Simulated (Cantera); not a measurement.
Cantera with NASA thermochemical tables; ideal gases at 1 bar, condensed phases pure. Values are per mole of reaction as written; species without (g) are pure solids or liquids, kept so even where they would boil at 1 bar.

TiCl2 + 2 Cl(g) → TiCl4

```tsv
T (K)	ΔH° (kJ)	ΔS° (J/K)	ΔG° (kJ)	log10 K
300	-531.2	-165.1	-481.7	83.87
375	___	___	___	___
400	-528.3	-156.6	-465.7	60.81
425	___	___	___	___
450	-526.9	-153.4	-457.9	53.15
475	___	___	___	___
500	-525.6	-150.6	-450.3	47.04
525	-525.0	-149.4	-446.6	44.43
550	___	___	___	___
```

Q: Complete the blanks.

A: 
- 375, ΔH° (kJ): -529.0
- 375, ΔS° (J/K): -158.4
- 375, ΔG° (kJ): -469.6
- 375, log10 K: 65.41
- 425, ΔH° (kJ): -527.6
- 425, ΔS° (J/K): -154.9
- 425, ΔG° (kJ): -461.8
- 425, log10 K: 56.75
- 475, ΔH° (kJ): -526.3
- 475, ΔS° (J/K): -151.9
- 475, ΔG° (kJ): -454.1
- 475, log10 K: 49.93
- 550, ΔH° (kJ): -524.4
- 550, ΔS° (J/K): -148.3
- 550, ΔG° (kJ): -442.8
- 550, log10 K: 42.06
